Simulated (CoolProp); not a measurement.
A simple Rankine cycle with 1-butene: condensing at 333.15 K, boiler at 2.93 MPa, turbine inlet 415.7 K, turbine efficiency 0.75, pump efficiency 0.8, no recuperator. Each further row changes one setting.

Computed with CoolProp (reference Helmholtz-energy equation of state, Lemmon 2005). It is a short technical equation, of lower accuracy than the large ones.

```json
[
 {"case": "as stated", "thermal efficiency (%)": "9.6", "net work (kJ/kg)": "39.7", "heat in (kJ/kg)": "415", "turbine exit temperature (K)": "363.3", "volume ratio over the turbine": "4.55"},
 {"case": "turbine inlet 435.7 K", "thermal efficiency (%)": "9.6", "net work (kJ/kg)": "45.3", "heat in (kJ/kg)": "469", "turbine exit temperature (K)": "388.0", "volume ratio over the turbine": "4.28"},
 {"case": "condensing temperature 325.15 K", "thermal efficiency (%)": "10.6", "net work (kJ/kg)": "46.3", "heat in (kJ/kg)": "435", "turbine exit temperature (K)": "357.6", "volume ratio over the turbine": "5.56"},
 {"case": "boiler pressure 2.05 MPa", "thermal efficiency (%)": "7.6", "net work (kJ/kg)": "33.9", "heat in (kJ/kg)": "447", "turbine exit temperature (K)": "382.5", "volume ratio over the turbine": "2.85"},
 {"case": "turbine efficiency 0.65", "thermal efficiency (%)": "8.1", "net work (kJ/kg)": "33.8", "heat in (kJ/kg)": "415", "turbine exit temperature (K)": "366.4", "volume ratio over the turbine": "4.61"}
]
```
